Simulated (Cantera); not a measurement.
Feed: 1 mol n-butane, 0.03 mol O₂, 35 mol N₂, equilibrated at 2277 °C and 1050 Torr.

Equilibrium computed with Cantera from the NASA thermochemical tables; the gas is ideal and each condensed phase is pure. Candidate condensed phases: C, C₆H₆, C₇H₈, C₈H₁₈, H₂O; 136 gas species. Kinetics and transport are ignored.

Base state: N₂ 0.856, H₂ 0.105, HCN 0.0240, H 0.00855, HNC 0.00297, CO 0.00149, C₂H₂ (acetylene) 0.00140, CN 0.000121 (mole fractions); condensed: C(graphite).

Task: What changes in the equilibrium state with this change: O₂ from 0.03 to 0.022 mol?

Result: 
| species | before | after |
|---|---|---|
| N₂ | 0.856 | 0.857 |
| H₂ | 0.105 | 0.105 |
| HCN | 0.0240 | 0.0240 |
| CO | 0.00149 | 0.00109 |
| C₂H₂ (acetylene) | 0.00140 | 0.00140 |
| HNC | 0.00297 | 0.00298 |
| C₂N₂ | 8.92e-5 | 8.93e-5 |
| C(graphite), mol | 2.73 | 2.74 |

Task: What changes in the equilibrium state with this change: n-butane replaced by acetone?

Result: 
```csv
species,before,after
N₂,0.856,0.882
H₂,0.105,0.0619
CO,0.00149,0.0270
HCN,0.0240,0.0187
C₂H₂ (acetylene),0.00140,0.000823
H,0.00855,0.00656
HNC,0.00297,0.00232
C₂N₂,8.92e-5,9.19e-5
CN,0.000121,0.000123
"C(graphite), mol",2.73,1.04
```
The feed counts by its element totals alone.

Task: What changes in the equilibrium state with this change: pressure from 1050 Torr to 345 Torr?

Result: 
| species | before | after |
|---|---|---|
| N₂ | 0.856 | 0.854 |
| H₂ | 0.105 | 0.102 |
| HCN | 0.0240 | 0.0236 |
| H | 0.00855 | 0.0147 |
| CN | 0.000121 | 0.000211 |
| C₂H | 9.05e-6 | 1.56e-5 |
| C(graphite), mol | 2.73 | 2.74 |
